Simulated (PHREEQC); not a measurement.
Part of a PHREEQC output (ion-association model, wateq4f.dat) (species under 1e-09 mol/kgw left out):

```
Initial solution 1.

-----------------------------Solution composition------------------------------

	Elements           Molality       Moles

	Cl                4.950e-02   4.950e-02
	Li                4.500e-02   4.500e-02
	Ni                7.600e-05   7.600e-05
	S(6)              7.600e-05   7.600e-05

----------------------------Description of solution----------------------------

                                       pH  =   2.419      Charge balance
                                       pe  =   4.000
                        Activity of water  =   0.998
                 Ionic strength (mol/kgw)  =   4.975e-02
                       Mass of water (kg)  =   1.000e+00
                 Total alkalinity (eq/kg)  =  -4.500e-03
                       Temperature (°C)  =  40.00
                  Electrical balance (eq)  =   4.080e-11
 Percent error, 100*(Cat-|An|)/(Cat+|An|)  =   0.00
                               Iterations  =   8
                                  Total H  = 1.110169e+02
                                  Total O  = 5.550652e+01

----------------------------Distribution of species----------------------------

                                               Log       Log       Log    mole V
   Species          Molality    Activity  Molality  Activity     Gamma  cm³/mol

   H+              4.484e-03   3.814e-03    -2.348    -2.419    -0.070      0.00
   H2O             5.551e+01   9.983e-01     1.744    -0.001     0.000     18.16
Cl            4.950e-02
   Cl-             4.950e-02   4.003e-02    -1.305    -1.398    -0.092     (0)
   NiCl+           3.918e-06   3.201e-06    -5.407    -5.495    -0.088     (0)
   NiCl2           4.600e-07   4.653e-07    -6.337    -6.332     0.005     (0)
Li            4.500e-02
   Li+             4.500e-02   3.734e-02    -1.347    -1.428    -0.081     (0)
   LiSO4-          4.940e-06   4.058e-06    -5.306    -5.392    -0.085     (0)
Ni            7.600e-05
   Ni+2            7.145e-05   3.184e-05    -4.146    -4.497    -0.351     (0)
   NiCl+           3.918e-06   3.201e-06    -5.407    -5.495    -0.088     (0)
   NiCl2           4.600e-07   4.653e-07    -6.337    -6.332     0.005     (0)
   NiSO4           1.728e-07   1.748e-07    -6.763    -6.758     0.005     (0)
S(6)          7.600e-05
   SO4-2           5.492e-05   2.490e-05    -4.260    -4.604    -0.344     (0)
   HSO4-           1.597e-05   1.305e-05    -4.797    -4.884    -0.088     (0)
   LiSO4-          4.940e-06   4.058e-06    -5.306    -5.392    -0.085     (0)
   NiSO4           1.728e-07   1.748e-07    -6.763    -6.758     0.005     (0)

------------------------------Saturation indices-------------------------------

  Phase               SI** log IAP   log K(313 K,   1 atm)

  Bunsenite       -11.27      0.34   11.61  NiO
  H2(g)           -12.84    -16.05   -3.21  H2
  H2O(g)           -1.14     -0.00    1.14  H2O
  Morenosite       -6.85     -9.11   -2.26  NiSO4:7H2O
  Ni(OH)2         -11.53      0.34   11.87  Ni(OH)2
  Ni4(OH)6SO4     -40.09     -8.09   32.00  Ni4(OH)6SO4
  O2(g)           -52.69    -55.67   -2.98  O2
  Retgersite       -7.10     -9.11   -2.00  NiSO4:6H2O

**For a gas, SI = log10(fugacity). Fugacity = pressure * phi / 1 atm.
  For ideal gases, phi = 1.
```

### Question
What share of the Ni does its main species hold, and what mean charge does dissolved Ni carry?

### Answer
Ni+2 holds 94 % of the Ni; over all its species the charge per Ni is 1.93.

No solid was allowed to form. Complexes and solids missing from the database can't appear. Constants without temperature data keep their 25 °C values here. Rows of some solids may be left out of the saturation table. The pe isn't typed and stays at its default of 4, so the indices of metals, sulfur and redox gases mean little. Solids whose constants lack an enthalpy keep their 25 °C log K in the table.
